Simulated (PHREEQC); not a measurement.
0.33 mol of Pyrite (FeS2) reacts with 1 kg of water holding 0.75 mmol/kgw CO2 and 0.41 mmol/kgw H2SO4 at 25 °C by the database's rate law, with log area -0.4 (m² per mol), exponents 0.67, 0.5 (O2) and -0.11 (H+). Oxygen is held at 0.21 atm. No CO2 enters from the air. No other solid was allowed to form.

Base run: PHREEQC, ion-association model, phreeqc.dat. Each further column changes one thing. The table gives dissolved Fe (mol/kgw).

```tsv
time (s)	base	surface area ten times larger
200	6.08e-9	6.08e-8
317	9.64e-9	9.64e-8
796	2.42e-8	2.42e-7
1260	3.83e-8	3.83e-7
2000	6.08e-8	6.08e-7
5020	1.53e-7	1.53e-6
7960	2.42e-7	2.42e-6
20000	6.08e-7	6.08e-6
31700	9.64e-7	9.63e-6
50200	1.53e-6	1.52e-5
126000	3.83e-6	3.82e-5
200000	6.08e-6	6.04e-5
```

In at least one series the solution becomes supersaturated in solids that the run did not let form, among them Goethite.
